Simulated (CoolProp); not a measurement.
A single-stage vapour-compression cycle with the fluid: evaporating at 233.15 K (dew point), condensing at 266.15 K (bubble point), superheat 10 K, subcooling 0 K, compressor efficiency 0.8, no pressure losses. The same conditions are run with several fluids, on thermodynamics alone (safety and materials aside).

Values from CoolProp's reference Helmholtz-energy equation of state of each fluid (R125: Lemmon 2005; fluoroethane (R161): Wu 2012; nitrous oxide: Lemmon 2006; propylene: Lemmon 2013; R1234ze(E): Thol 2016; isobutene: Lemmon 2005).

```
fluid                cooling COP  pressure ratio  discharge temperature (K)  refrigerating effect (kJ/kg)  volumetric capacity (kJ/m³)
-------------------  -----------  --------------  -------------------------  ----------------------------  ---------------------------
R125                        4.78            3.60                      285.5                           128                         1180
fluoroethane (R161)         4.94            3.81                      311.3                           372                          822
nitrous oxide               4.42            2.77                      320.3                           257                         5870
propylene                   4.92            3.33                      300.0                           368                         1130
R1234ze(E)                  4.97            4.52                      288.2                           173                          365
isobutene                   5.05            4.51                      294.1                           364                          230
```
